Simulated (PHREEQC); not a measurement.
A solution holds 0.0082 mol/kgw NaHS, 0.00021 mol/kgw NaOH and 0.00062 mol/kgw ZnCl2, at 25 °C. Closed to the air; pH follows from the charge balance.

Computed with PHREEQC (ion-association model, phreeqc.dat).

**Question.** Give the saturation index SI = log(IAP/K) of Zn(OH)2(e) (Zn(OH)2), Sphalerite (ZnS), before anything precipitates. Which could form?

**Answer.** Zn(OH)2(e) -4.80; Sphalerite +5.88. Supersaturated: Sphalerite. (pH 10.24.)
